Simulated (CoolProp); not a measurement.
Properties of CF3OCH3 (HFE-143m) along the isotherm 70.95 °C.

Values from CoolProp's reference Helmholtz-energy equation of state, Akasaka 2012.

```tsv
p (bar)	phase	density (kg/m³)	cp (kJ/(kg K))
0.228	gas	0.7998	0.9981
0.368	gas	1.294	0.9997
0.594	gas	2.095	1.002
0.96	gas	3.404	1.007
1.55	gas	5.544	1.014
2.51	gas	[?]	1.026
4.05	gas	[?]	1.047
6.54	gas	25.39	[?]
10.6	gas	44.62	[?]
17.1	gas	86.52	1.485
27.6	liquid	921.4	1.740
44.6	liquid	946.3	[?]
72	liquid	[?]	1.572
```

Problem. What belongs in the gaps?

Solution. 
- 2.51, density (kg/m³): 9.109
- 4.05, density (kg/m³): 15.06
- 6.54, cp (kJ/(kg K)): 1.085
- 10.6, cp (kJ/(kg K)): 1.170
- 44.6, cp (kJ/(kg K)): 1.651
- 72, density (kg/m³): 976.7
